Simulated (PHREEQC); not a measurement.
PHREEQC input (ion-association model, wateq4f.dat):

```
SOLUTION 1
  temp 25
  units mmol/kgw
  pH 7 charge
  F 11.5
  K 1.6
  S(6) 21
END
```

Output (species under 1e-10 mol/kgw left out):

```
Initial solution 1.

-----------------------------Solution composition------------------------------

	Elements           Molality       Moles

	F                 1.150e-02   1.150e-02
	K                 1.600e-03   1.600e-03
	S(6)              2.100e-02   2.100e-02

----------------------------Description of solution----------------------------

                                       pH  =   1.609      Charge balance
                                       pe  =   4.000
                        Activity of water  =   0.999
                 Ionic strength (mol/kgw)  =   3.869e-02
                       Mass of water (kg)  =   1.000e+00
                 Total alkalinity (eq/kg)  =  -5.190e-02
                       Temperature (°C)  =  25.00
                  Electrical balance (eq)  =   3.702e-14
 Percent error, 100*(Cat-|An|)/(Cat+|An|)  =   0.00
                               Iterations  =   9
                                  Total H  = 1.110643e+02
                                  Total O  = 5.559022e+01

----------------------------Distribution of species----------------------------

                                               Log       Log       Log    mole V
   Species          Molality    Activity  Molality  Activity     Gamma  cm³/mol

   H+              2.847e-02   2.460e-02    -1.546    -1.609    -0.063      0.00
   H2O             5.551e+01   9.989e-01     1.744    -0.000     0.000     18.07
F             1.150e-02
   HF              1.054e-02   1.063e-02    -1.977    -1.973     0.004     (0)
   F-              3.479e-04   2.882e-04    -3.459    -3.540    -0.082     (0)
   H2F2            2.921e-04   2.947e-04    -3.535    -3.531     0.004     (0)
   HF2-            1.420e-05   1.176e-05    -4.848    -4.930    -0.082     (0)
K             1.600e-03
   K+              1.554e-03   1.289e-03    -2.809    -2.890    -0.081     (0)
   KSO4-           4.616e-05   3.889e-05    -4.336    -4.410    -0.074     (0)
S(6)          2.100e-02
   HSO4-           1.229e-02   1.027e-02    -1.911    -1.988    -0.078     (0)
   SO4-2           8.666e-03   4.295e-03    -2.062    -2.367    -0.305     (0)
   KSO4-           4.616e-05   3.889e-05    -4.336    -4.410    -0.074     (0)

------------------------------Saturation indices-------------------------------

  Phase               SI** log IAP   log K(298 K,   1 atm)

  H2(g)           -11.22    -14.37   -3.15  H2
  H2O(g)           -1.51     -0.00    1.51  H2O
  O2(g)           -60.75    -63.64   -2.89  O2

**For a gas, SI = log10(fugacity). Fugacity = pressure * phi / 1 atm.
  For ideal gases, phi = 1.
```

Precipitation was switched off in this run. Complexes and solids missing from the database can't appear. wateq4f.dat counts part of the HF as a dimer, H2F2, which phreeqc.dat doesn't know; its constant is uncertain. Rows of some solids may be left out of the saturation table. The pe isn't typed and stays at its default of 4, so the indices of metals, sulfur and redox gases mean little.
